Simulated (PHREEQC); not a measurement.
Model water analysis in mg/kgw, 25 °C, pH 2.49, pe 9.7:

```
constituent  mg/kgw
-----------  ------
Na             26.8
K               7.4
Ca              141
Mg               42
Cl             39.2
S(6) as SO4    1120
N(5) as NO3   0.127
Ba            0.464
Zn             20.6
Sr             2.66
Al           0.0454
```

Valence states are taken as typed.

All values are PHREEQC results (ion-association model, wateq4f.dat), not measurements.

Precipitation was switched off in this run.

Task: Order these S species by the share of S that they hold, largest first: HSO4-, SO4-2, ZnSO4, CaSO4, MgSO4.

Result: SO4-2 (69 %), HSO4- (14 %), CaSO4 (9.7 %), MgSO4 (5.4 %), ZnSO4 (0.95 %)

The pH is 2.49 and the ionic strength 0.0275 mol/kgw. Examples of supersaturated solids here: Barite. Others may be too.
